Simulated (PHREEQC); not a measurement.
PHREEQC input (ion-association model, wateq4f.dat):

```
SOLUTION 1
  temp 25
  units mol/kgw
  pH 7 charge
  S(6) 0.0028
  Cu(2) 0.002853
  Cl 0.290106
END
```

Output (species under 1e-08 mol/kgw left out):

```
Initial solution 1.

-----------------------------Solution composition------------------------------

	Elements           Molality       Moles

	Cl                2.901e-01   2.901e-01
	Cu(2)             2.853e-03   2.853e-03
	S(6)              2.800e-03   2.800e-03

----------------------------Description of solution----------------------------

                                       pH  =   0.648      Charge balance
                                       pe  =   4.000
                        Activity of water  =   0.990
                 Ionic strength (mol/kgw)  =   2.952e-01
                       Mass of water (kg)  =   1.000e+00
                 Total alkalinity (eq/kg)  =  -2.900e-01
                       Temperature (°C)  =  25.00
                  Electrical balance (eq)  =  -5.974e-17
 Percent error, 100*(Cat-|An|)/(Cat+|An|)  =  -0.00
                               Iterations  =   9
                                  Total H  = 1.113024e+02
                                  Total O  = 5.551742e+01

----------------------------Distribution of species----------------------------

                                               Log       Log       Log    mole V
   Species          Molality    Activity  Molality  Activity     Gamma  cm³/mol

   H+              2.875e-01   2.251e-01    -0.541    -0.648    -0.106      0.00
   H2O             5.551e+01   9.901e-01     1.744    -0.004     0.000     18.07
Cl            2.901e-01
   Cl-             2.895e-01   1.975e-01    -0.538    -0.704    -0.166     (0)
   CuCl+           5.155e-04   3.552e-04    -3.288    -3.449    -0.162     (0)
   CuCl2           3.520e-05   3.768e-05    -4.453    -4.424     0.030     (0)
   CuCl3-          3.831e-08   2.640e-08    -7.417    -7.578    -0.162     (0)
Cu(2)         2.853e-03
   Cu+2            2.292e-03   6.683e-04    -2.640    -3.175    -0.535     (0)
   CuCl+           5.155e-04   3.552e-04    -3.288    -3.449    -0.162     (0)
   CuCl2           3.520e-05   3.768e-05    -4.453    -4.424     0.030     (0)
   CuSO4           1.012e-05   1.084e-05    -4.995    -4.965     0.030     (0)
   CuCl3-          3.831e-08   2.640e-08    -7.417    -7.578    -0.162     (0)
S(6)          2.800e-03
   HSO4-           2.476e-03   1.738e-03    -2.606    -2.760    -0.154     (0)
   SO4-2           3.144e-04   7.941e-05    -3.503    -4.100    -0.598     (0)
   CuSO4           1.012e-05   1.084e-05    -4.995    -4.965     0.030     (0)

------------------------------Saturation indices-------------------------------

  Phase               SI** log IAP   log K(298 K,   1 atm)

  Antlerite       -19.34    -11.05    8.29  Cu3(OH)4SO4
  Atacamite       -12.46     -5.12    7.34  Cu2(OH)3Cl
  Brochantite     -28.28    -12.94   15.34  Cu4(OH)6SO4
  Chalcanthite     -4.66     -7.30   -2.64  CuSO4:5H2O
  Cu(OH)2         -10.53     -1.89    8.64  Cu(OH)2
  CuOCuSO4        -20.69     -9.16   11.53  CuO:CuSO4
  CuSO4           -10.29     -7.28    3.01  CuSO4
  H2(g)            -9.30    -12.45   -3.15  H2
  H2O(g)           -1.51     -0.00    1.51  H2O
  Langite         -29.73    -12.94   16.79  Cu4(OH)6SO4:H2O
  Melanothallite   -8.31     -4.58    3.73  CuCl2
  O2(g)           -64.61    -67.50   -2.89  O2
  Tenorite         -9.50     -1.88    7.62  CuO

**For a gas, SI = log10(fugacity). Fugacity = pressure * phi / 1 atm.
  For ideal gases, phi = 1.
```

Precipitation was switched off in this run. Rows of some solids may be left out of the saturation table. The pe isn't typed and stays at its default of 4, so the indices of metals, sulfur and redox gases mean little.
